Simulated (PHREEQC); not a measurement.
PHREEQC input (ion-association model, phreeqc.dat):

```
SOLUTION 1
  temp 25
  units mmol/kgw
  pH 7 charge
  F 46.8
  K 44
END
```

Output (species under 1e-08 mol/kgw left out):

```
Initial solution 1.

-----------------------------Solution composition------------------------------

	Elements           Molality       Moles

	F                 4.680e-02   4.680e-02
	K                 4.400e-02   4.400e-02

----------------------------Description of solution----------------------------

                                       pH  =   4.354      Charge balance
                                       pe  =   4.000
    Specific Conductance (µS/cm,  25°C)  = 4952
                        Density (g/cm³)  =   0.99926
                               Volume (L)  =   1.00336
                        Activity of water  =   0.998
                 Ionic strength (mol/kgw)  =   4.405e-02
                       Mass of water (kg)  =   1.000e+00
                 Total alkalinity (eq/kg)  =  -2.800e-03
                       Temperature (°C)  =  25.00
                  Electrical balance (eq)  =  -3.692e-15
 Percent error, 100*(Cat-|An|)/(Cat+|An|)  =  -0.00
                               Iterations  =   7
                                  Total H  = 1.110152e+02
                                  Total O  = 5.550622e+01

----------------------------Distribution of species----------------------------

                                               Log       Log       Log    mole V
   Species          Molality    Activity  Molality  Activity     Gamma  cm³/mol

   H+              5.158e-05   4.430e-05    -4.288    -4.354    -0.066      0.00
   H2O             5.551e+01   9.985e-01     1.744    -0.001     0.000     18.07
F             4.680e-02
   F-              4.366e-02   3.579e-02    -1.360    -1.446    -0.086     -1.15
   HF              2.354e-03   2.378e-03    -2.628    -2.624     0.004     12.50
   HF2-            3.943e-04   3.266e-04    -3.404    -3.486    -0.082     22.23
K             4.400e-02
   K+              4.400e-02   3.613e-02    -1.357    -1.442    -0.086      9.16

------------------------------Saturation indices-------------------------------

  Phase               SI** log IAP   log K(298 K,   1 atm)

  H2(g)           -16.76    -19.86   -3.10  H2
  H2O(g)           -1.50     -0.00    1.50  H2O
  O2(g)           -49.77    -52.67   -2.89  O2

**For a gas, SI = log10(fugacity). Fugacity = pressure * phi / 1 atm.
  For ideal gases, phi = 1.
```

This is a speciation only: nothing precipitates in the calculation. Rows of some solids may be left out of the saturation table. The pe isn't typed and stays at its default of 4, so the indices of metals, sulfur and redox gases mean little.
